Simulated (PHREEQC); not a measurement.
PHREEQC input (ion-association model, phreeqc.dat):

```
SOLUTION 1
  temp 82
  units mmol/kgw
  pH 7 charge
  C(4) 12
  Na 12
  P 0.064
  K 0.128
END
```

Output (species under 1e-12 mol/kgw left out):

```
Initial solution 1.

-----------------------------Solution composition------------------------------

	Elements           Molality       Moles

	C(4)              1.200e-02   1.200e-02
	K                 1.280e-04   1.280e-04
	Na                1.200e-02   1.200e-02
	P                 6.400e-05   6.400e-05

----------------------------Description of solution----------------------------

                                       pH  =   7.913      Charge balance
                                       pe  =   4.000
    Specific Conductance (µS/cm,  82°C)  = 2677
                        Density (g/cm³)  =   0.97123
                               Volume (L)  =   1.03067
                        Activity of water  =   1.000
                 Ionic strength (mol/kgw)  =   1.209e-02
                       Mass of water (kg)  =   1.000e+00
                 Total alkalinity (eq/kg)  =   1.206e-02
                       Total CO2 (mol/kg)  =   1.200e-02
                       Temperature (°C)  =  82.00
                  Electrical balance (eq)  =  -9.029e-17
 Percent error, 100*(Cat-|An|)/(Cat+|An|)  =  -0.00
                               Iterations  =   7
                                  Total H  = 1.110240e+02
                                  Total O  = 5.554223e+01

----------------------------Distribution of species----------------------------

                                               Log       Log       Log    mole V
   Species          Molality    Activity  Molality  Activity     Gamma  cm³/mol

   OH-             2.621e-05   2.305e-05    -4.582    -4.637    -0.056     -4.62
   H+              1.361e-08   1.221e-08    -7.866    -7.913    -0.047      0.00
   H2O             5.551e+01   9.996e-01     1.744    -0.000     0.000     18.56
C(4)          1.200e-02
   HCO3-           1.143e-02   1.013e-02    -1.942    -1.995    -0.053     25.59
   CO2             2.733e-04   2.740e-04    -3.563    -3.562     0.001     37.54
   NaCO3-          1.525e-04   1.344e-04    -3.817    -3.871    -0.055     -0.97
   CO3-2           1.005e-04   6.197e-05    -3.998    -4.208    -0.210     -9.10
   NaHCO3          4.516e-05   4.529e-05    -4.345    -4.344     0.001      1.80
   (CO2)2          5.370e-09   5.385e-09    -8.270    -8.269     0.001     75.07
K             1.280e-04
   K+              1.280e-04   1.126e-04    -3.893    -3.948    -0.056     10.05
   KHPO4-          8.687e-09   7.698e-09    -8.061    -8.114    -0.053     35.35
Na            1.200e-02
   Na+             1.180e-02   1.043e-02    -1.928    -1.982    -0.054      0.22
   NaCO3-          1.525e-04   1.344e-04    -3.817    -3.871    -0.055     -0.97
   NaHCO3          4.516e-05   4.529e-05    -4.345    -4.344     0.001      1.80
   NaHPO4-         8.044e-07   7.128e-07    -6.095    -6.147    -0.053     33.37
P             6.400e-05
   HPO4-2          5.723e-05   3.506e-05    -4.242    -4.455    -0.213      2.98
   H2PO4-          5.951e-06   5.273e-06    -5.225    -5.278    -0.053     31.38
   NaHPO4-         8.044e-07   7.128e-07    -6.095    -6.147    -0.053     33.37
   PO4-3           1.051e-08   3.368e-09    -7.978    -8.473    -0.494    -30.30
   KHPO4-          8.687e-09   7.698e-09    -8.061    -8.114    -0.053     35.35
   H3PO4           1.672e-11   1.677e-11   -10.777   -10.775     0.001     49.11

------------------------------Saturation indices-------------------------------

  Phase               SI** log IAP   log K(355 K,   1 atm)

  CO2(g)           -1.65     -3.56   -1.91  CO2
  H2(g)           -24.06    -27.18   -3.13  H2
  H2O(g)           -0.30     -0.00    0.30  H2O
  O2(g)           -19.46    -22.57   -3.11  O2

**For a gas, SI = log10(fugacity). Fugacity = pressure * phi / 1 atm.
  For ideal gases, phi = 1.
```

This is a speciation only: nothing precipitates in the calculation. Species that the database lacks are ignored. At this temperature some constants are extrapolated from 25 °C, and those without enthalpy data are left unchanged. Rows of some solids may be left out of the saturation table. The pe isn't typed and stays at its default of 4, so the indices of metals, sulfur and redox gases mean little. Solids whose constants lack an enthalpy keep their 25 °C log K in the table.
